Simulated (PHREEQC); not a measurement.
Acid mine or pickling water (model solution)

Synthetic water in mmol/kgw, 25 °C, pH 2.48, pe 11.2:

```csv
constituent,mmol/kgw
Na,0.746
K,4.29
Ca,3.17
Mg,7.95
Cl,3.67
S(6),15.7
Sr,0.166
```

Valence states are taken as typed.

Model: ion-association model, phreeqc.dat, run in PHREEQC.

Each row changes one thing in this solution. This is a speciation only: nothing precipitates in the calculation.

```tsv
case	ionic strength (mol/kgw)	SO4-2 (mol/kgw)	Mg+2 (mol/kgw)	K+ (mol/kgw)	MgSO4 (mol/kgw)	Ca+2 (mol/kgw)	SI of Gypsum (CaSO4:2H2O)	SI of Halite (NaCl)
as made	0.0417	0.00984	0.00509	0.00415	0.00286	0.00222	-0.70	-7.30
temperature from 25 to 70 °C at the same typed pH	0.0342	0.00666	0.00393	0.00411	0.00402	0.00227	-0.75	___
all concentrations times 2 at the same typed pH	0.0759	0.0186	0.00903	0.00816	___	0.00403	-0.31	-6.75
Ca from 3.17 to 9.51 mmol/kgw	0.0502	0.00893	0.00544	___	0.00251	0.00704	-0.28	-7.31
```

Question: What belongs in the gaps?

Answer: 
- temperature from 25 to 70 °C at the same typed pH, SI of Halite (NaCl): -7.34
- all concentrations times 2 at the same typed pH, MgSO4 (mol/kgw): 0.00687
- Ca from 3.17 to 9.51 mmol/kgw, K+ (mol/kgw): 0.00417

Some of these states are supersaturated (in Celestite, for instance). Constants without temperature data keep their 25 °C values here.
